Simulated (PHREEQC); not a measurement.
PHREEQC input (ion-association model, phreeqc.dat):

```
SOLUTION 1
  temp 25
  units mg/L
  pH 1.89
  pe 9.3
  Na 568
  K 236
  Ca 584
  Mg 122
  Cl 520
  S(6) 7680 as SO4
  Cu(2) 15.6
END
```

Output (species under 1e-10 mol/kgw left out):

```
Initial solution 1.

-----------------------------Solution composition------------------------------

	Elements           Molality       Moles

	Ca                1.471e-02   1.471e-02
	Cl                1.481e-02   1.481e-02
	Cu(2)             2.479e-04   2.479e-04
	K                 6.095e-03   6.095e-03
	Mg                5.067e-03   5.067e-03
	Na                2.495e-02   2.495e-02
	S(6)              8.073e-02   8.073e-02

----------------------------Description of solution----------------------------

                                       pH  =   1.890
                                       pe  =   9.300
    Specific Conductance (µS/cm,  25°C)  = 13111
                        Density (g/cm³)  =   1.00497
                               Volume (L)  =   1.00487
                        Activity of water  =   0.997
                 Ionic strength (mol/kgw)  =   1.524e-01
                       Mass of water (kg)  =   1.000e+00
                 Total alkalinity (eq/kg)  =  -4.046e-02
                       Temperature (°C)  =  25.00
                  Electrical balance (eq)  =  -6.471e-02
 Percent error, 100*(Cat-|An|)/(Cat+|An|)  = -33.09
                               Iterations  =   7
                                  Total H  = 1.110529e+02
                                  Total O  = 5.582915e+01

----------------------------Distribution of species----------------------------

                                               Log       Log       Log    mole V
   Species          Molality    Activity  Molality  Activity     Gamma  cm³/mol

   H+              1.594e-02   1.288e-02    -1.798    -1.890    -0.092      0.00
   H2O             5.551e+01   9.974e-01     1.744    -0.001     0.000     18.07
Ca            1.471e-02
   Ca+2            7.520e-03   2.607e-03    -2.124    -2.584    -0.460    -17.30
   CaSO4           6.448e-03   6.679e-03    -2.191    -2.175     0.015      7.50
   CaHSO4+         7.453e-04   5.655e-04    -3.128    -3.248    -0.120     (0)
Cl            1.481e-02
   Cl-             1.481e-02   1.090e-02    -1.829    -1.963    -0.133     18.41
   CuCl+           1.727e-06   1.276e-06    -5.763    -5.894    -0.132      1.05
   CuCl2           7.208e-09   7.466e-09    -8.142    -8.127     0.015     31.02
Cu(2)         2.479e-04
   CuSO4           1.235e-04   1.280e-04    -3.908    -3.893     0.015     13.09
   Cu+2            1.226e-04   4.350e-05    -3.911    -4.362    -0.450    -25.84
   CuCl+           1.727e-06   1.276e-06    -5.763    -5.894    -0.132      1.05
   CuCl2           7.208e-09   7.466e-09    -8.142    -8.127     0.015     31.02
K             6.095e-03
   K+              5.555e-03   4.069e-03    -2.255    -2.390    -0.135      9.30
   KSO4-           5.401e-04   4.119e-04    -3.268    -3.385    -0.118     34.44
Mg            5.067e-03
   MgSO4           2.757e-03   2.856e-03    -2.560    -2.544     0.015      5.84
   Mg+2            2.310e-03   8.455e-04    -2.636    -3.073    -0.437    -21.01
Na            2.495e-02
   Na+             2.327e-02   1.773e-02    -1.633    -1.751    -0.118     -1.00
   NaSO4-          1.678e-03   1.280e-03    -2.775    -2.893    -0.118     17.01
S(6)          8.073e-02
   SO4-2           4.466e-02   1.441e-02    -1.350    -1.841    -0.491     15.87
   HSO4-           2.378e-02   1.804e-02    -1.624    -1.744    -0.120     40.60
   CaSO4           6.448e-03   6.679e-03    -2.191    -2.175     0.015      7.50
   MgSO4           2.757e-03   2.856e-03    -2.560    -2.544     0.015      5.84
   NaSO4-          1.678e-03   1.280e-03    -2.775    -2.893    -0.118     17.01
   CaHSO4+         7.453e-04   5.655e-04    -3.128    -3.248    -0.120     (0)
   KSO4-           5.401e-04   4.119e-04    -3.268    -3.385    -0.118     34.44
   CuSO4           1.235e-04   1.280e-04    -3.908    -3.893     0.015     13.09

------------------------------Saturation indices-------------------------------

  Phase               SI** log IAP   log K(298 K,   1 atm)

  Gypsum            0.15     -4.43   -4.58  CaSO4:2H2O
  H2(g)           -22.43    -25.53   -3.10  H2
  H2O(g)           -1.50     -0.00    1.50  H2O
  Halite           -5.28     -3.71    1.57  NaCl
  O2(g)           -38.43    -41.32   -2.89  O2
  Sylvite          -5.25     -4.35    0.90  KCl

**For a gas, SI = log10(fugacity). Fugacity = pressure * phi / 1 atm.
  For ideal gases, phi = 1.
```

No solid was allowed to form. Examples of supersaturated solids here: Gypsum. Others may be too. Rows of some solids may be left out of the saturation table.
